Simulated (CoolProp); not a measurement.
The fluid at 255.53 K and 0.388 MPa flows at 0.2 m/s in a round tube of 12.7 mm bore and 45 µm roughness, fully developed (64/Re and Nu = 3.66 if laminar; Colebrook and Gnielinski if turbulent). The same conditions are run with several fluids, on thermodynamics alone (safety and materials aside).

The numbers come from the reference Helmholtz-energy equation of state of each fluid (R245fa: Akasaka 2015; R1234ze(E): Thol 2016; R124: de Vries 1995; n-butane: Bücker 2006) in CoolProp.

Question: Rank R245fa, R1234ze(E), R124, n-butane by Reynolds number, highest first.

Answer: R1234ze(E) (10100), R124 (8810), n-butane (6430), R245fa (5410)

| fluid | Darcy friction factor | pressure drop (Pa/m) | heat-transfer coefficient (W/(m² K)) | mass flow (kg/h) |
|---|---|---|---|---|
| R245fa | 0.0404 | 92.3 | 398 | 132 |
| R1234ze(E) | 0.0358 | 72.7 | 532 | 118 |
| R124 | 0.0367 | 86.1 | 460 | 136 |
| n-butane | 0.0390 | 38.0 | 455 | 56.5 |

Transport values come from each fluid's own correlations; those of R245fa, R1234ze(E), R124 are estimates that may be off by 10 % or more.
